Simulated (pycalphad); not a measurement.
Effect of Si content in Al-Si-Zr

CALPHAD calculation (pycalphad, COST 507 light-alloy database (1999)), 1 atm. The database dates from 1999; later assessments differ in places, in temperatures and in the compounds included. Not assessed as a whole: an extrapolation from subsystems, which can miss ternary compounds. Amounts are mole fractions of atoms.

| alloy | liquidus (°C) | first solid | solidus (°C) | phases at 677 °C |
|---|---|---|---|---|
| Al-0.5362Si-3.944Zr (wt.%) | 1078 | AL3ZR | 651 | LIQUID 0.95, AL3ZR 0.05 |
| Al-2.144Si-3.941Zr (wt.%) | 1045 | AL3ZR | 616 | LIQUID 0.97, AL3ZR 0.02, SIZR 0.01 |
| Al-3.214Si-3.939Zr (wt.%) | (withheld) | SIZR | (withheld) | LIQUID 0.98, SIZR 0.02 |
| Al-4.284Si-3.938Zr (wt.%) | 1073 | SIZR | 577 | LIQUID 0.98, SIZR 0.02 |

**Question.** Some entries are withheld; supply them.

**Answer.** 
- Al-3.214Si-3.939Zr (wt.%), liquidus (°C): 1046
- Al-3.214Si-3.939Zr (wt.%), solidus (°C): 613

Database names, with the compositions (at.%) that they take in these runs: AL3ZR: Al 75 Zr 25; SIZR: Si 50 Zr 50.
